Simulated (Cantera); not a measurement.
An isothermal, constant-pressure homogeneous reactor starts with 0.259 % C₂H₆, 0.269 % O₂, 99.5 % N₂, equivalence ratio 3.4, at 1575 K and 13.0 bar.

Computed with Cantera and GRI-Mech 3.0 (53 species, 325 reactions). The pressure lies above the range GRI-Mech 3.0 was tuned for (to about 10 atm).

x: mole fraction; the columns are a selection and need not sum to one.

```json
[
 {"t (s)": "2.00e-6", "x C₂H₆": "0.00255", "x O₂": "0.00269", "x CH₂": "7.46e-9", "x HO₂": "9.54e-8", "x HCN": "<1e-12", "x C₂H": "<1e-12"},
 {"t (s)": "8.25e-6", "x C₂H₆": "0.00237", "x O₂": "0.00267", "x CH₂": "1.71e-7", "x HO₂": "1.55e-6", "x HCN": "1.50e-9", "x C₂H": "2.81e-11"},
 {"t (s)": "3.40e-5", "x C₂H₆": "0.00129", "x O₂": "0.00252", "x CH₂": "2.93e-7", "x HO₂": "2.72e-6", "x HCN": "4.11e-8", "x C₂H": "?"},
 {"t (s)": "0.000140", "x C₂H₆": "4.74e-5", "x O₂": "0.00163", "x CH₂": "6.35e-7", "x HO₂": "2.55e-6", "x HCN": "4.26e-7", "x C₂H": "?"},
 {"t (s)": "0.000579", "x C₂H₆": "7.94e-6", "x O₂": "0.000665", "x CH₂": "1.56e-7", "x HO₂": "6.69e-7", "x HCN": "1.05e-6", "x C₂H": "?"},
 {"t (s)": "0.00239", "x C₂H₆": "2.65e-6", "x O₂": "0.000233", "x CH₂": "3.18e-8", "x HO₂": "1.32e-7", "x HCN": "1.31e-6", "x C₂H": "?"},
 {"t (s)": "0.00985", "x C₂H₆": "6.94e-7", "x O₂": "5.99e-5", "x CH₂": "4.98e-9", "x HO₂": "1.75e-8", "x HCN": "1.41e-6", "x C₂H": "?"},
 {"t (s)": "0.0406", "x C₂H₆": "2.90e-7", "x O₂": "4.98e-6", "x CH₂": "7.76e-10", "x HO₂": "1.00e-9", "x HCN": "1.45e-6", "x C₂H": "6.44e-10"},
 {"t (s)": "0.168", "x C₂H₆": "1.85e-7", "x O₂": "1.05e-9", "x CH₂": "4.41e-10", "x HO₂": "<1e-12", "x HCN": "1.47e-6", "x C₂H": "6.07e-10"},
 {"t (s)": "0.691", "x C₂H₆": "8.22e-8", "x O₂": "<1e-12", "x CH₂": "3.17e-10", "x HO₂": "<1e-12", "x HCN": "1.50e-6", "x C₂H": "5.84e-10"},
 {"t (s)": "2.85", "x C₂H₆": "3.65e-8", "x O₂": "<1e-12", "x CH₂": "2.03e-10", "x HO₂": "<1e-12", "x HCN": "1.50e-6", "x C₂H": "4.75e-10"},
 {"t (s)": "11.8", "x C₂H₆": "1.45e-8", "x O₂": "<1e-12", "x CH₂": "9.43e-11", "x HO₂": "<1e-12", "x HCN": "1.43e-6", "x C₂H": "2.69e-10"},
 {"t (s)": "48.5", "x C₂H₆": "3.33e-9", "x O₂": "<1e-12", "x CH₂": "3.24e-11", "x HO₂": "<1e-12", "x HCN": "1.35e-6", "x C₂H": "9.70e-11"},
 {"t (s)": "200", "x C₂H₆": "4.76e-10", "x O₂": "<1e-12", "x CH₂": "1.02e-11", "x HO₂": "<1e-12", "x HCN": "1.99e-6", "x C₂H": "1.91e-11"}
]
```

Q: Fill in the missing entries.

A: 
- 3.40e-5, x C₂H: 4.06e-9
- 0.000140, x C₂H: 3.42e-8
- 0.000579, x C₂H: 1.10e-8
- 0.00239, x C₂H: 3.12e-9
- 0.00985, x C₂H: 1.09e-9
